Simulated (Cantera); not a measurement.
Source: NASA polynomial tables (part measured, part estimated), evaluated in Cantera. Values are per mole of reaction as written; species without (g) are pure solids or liquids, kept so even where they would boil at 1 bar.

Q: Between 300 and 513 K, where is each reaction favourable under standard conditions?
- 2 TiCl₄ + 2 TiO(g) → O₂(g) + 4 TiCl₂
- 4 TiCl₃ + 5 TiO₂ → 3 TiCl₄(g) + 2 Ti₃O₅

A: 
- 2 TiCl₄ + 2 TiO(g) → O₂(g) + 4 TiCl₂: ΔG° is -437 kJ at 300 K and -346 kJ at 513 K; it stays negative (K > 1). ΔH° is -570 kJ and ΔS° -437 J/K at 513 K.
- 4 TiCl₃ + 5 TiO₂ → 3 TiCl₄(g) + 2 Ti₃O₅: ΔG° is 249 kJ at 300 K and 139 kJ at 513 K; it stays positive (K < 1). ΔH° is 418 kJ and ΔS° 543 J/K at 513 K.
